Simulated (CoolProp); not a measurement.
The fluid at 412.91 K and 13 MPa (stagnation) flows isentropically through a choked orifice. The same conditions are run with several fluids, on thermodynamics alone (safety and materials aside).

Computed with CoolProp (reference Helmholtz-energy equation of state of each fluid (R404A: Lemmon 2003; C2F6 (R116): Lemmon 2006; R410A: Lemmon 2003; dry air: Lemmon 2000; CHF3 (R23): Penoncello 2003)). Blends and air are pseudo-pure fits.

| fluid | throat to inlet pressure ratio | mass flux (kg/(m² s)) | throat temperature (K) |
|---|---|---|---|
| R404A | (withheld) | 66800 | 389.3 |
| C2F6 (R116) | 0.585 | 60600 | (withheld) |
| R410A | (withheld) | (withheld) | (withheld) |
| dry air | 0.513 | (withheld) | (withheld) |
| CHF3 (R23) | 0.570 | 44600 | (withheld) |

Complete the blanks.


- R404A, throat to inlet pressure ratio: 0.557
- C2F6 (R116), throat temperature (K): 391.6
- R410A, throat to inlet pressure ratio: 0.576
- R410A, mass flux (kg/(m² s)): 55400
- R410A, throat temperature (K): 380.1
- dry air, mass flux (kg/(m² s)): 26100
- dry air, throat temperature (K): 340.0
- CHF3 (R23), throat temperature (K): 373.5
